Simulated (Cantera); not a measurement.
Input: 1 mol Si, 0.019 mol CO2, a varied amount of H2, at 1 atm.

Method: chemical equilibrium by Gibbs-energy minimisation in Cantera with the NASA 1993 tables (ideal gas, pure condensed phases). Candidate condensed phases: C, C6H6, C7H8, C8H18, H2O, Si, SiC, SiO2; 123 gas species. Mutual solubility and eutectic melting of coexisting phases are not modelled. The tables hold silica as quartz up to 1696 K and as liquid above; real silica turns to tridymite and cristobalite and melts near 1996 K. The numbers say what is thermodynamically allowed, not how fast it happens.

Stable condensed phases, one row left out:

```
T in °C \ n(H2) in mol
         2.3 3.1 4.3 5.9 8.1  11  15  21  29  39  54  74
   1552    A   A   A   A   A   A   A   A   A   A   A   A
   1402    B   B   A   A   A   A   A   A   A   A   A   A
   1327    B   B   B   B   B   B   A   A   A   A   A   A
   1252    B   B   B   B   B   B   B   B   B   B   A   A
   1177    B   B   B   B   B   B   B   B   B   B   B   B
   1102    B   B   B   B   B   B   B   B   B   B   B   B
   1027    B   B   B   B   B   B   B   B   B   B   B   B
    952    B   B   B   B   B   B   B   B   B   B   B   B
    877    B   B   B   B   B   B   B   B   B   B   B   B
    802    B   B   B   B   B   B   B   B   B   B   B   B
    727    B   B   B   B   B   B   B   B   B   B   B   B
    652    B   B   B   B   B   B   B   B   B   B   B   B
    577    B   B   B   B   B   B   B   B   B   B   B   B
```

A: Si + SiC; B: Si + SiC + SiO2.

**Question.** Give the row for 1477 °C.

**Answer.** 2.3: Si + SiC; 3.1: Si + SiC; 4.3: Si + SiC; 5.9: Si + SiC; 8.1: Si + SiC; 11: Si + SiC; 15: Si + SiC; 21: Si + SiC; 29: Si + SiC; 39: Si + SiC; 54: Si + SiC; 74: Si + SiC.
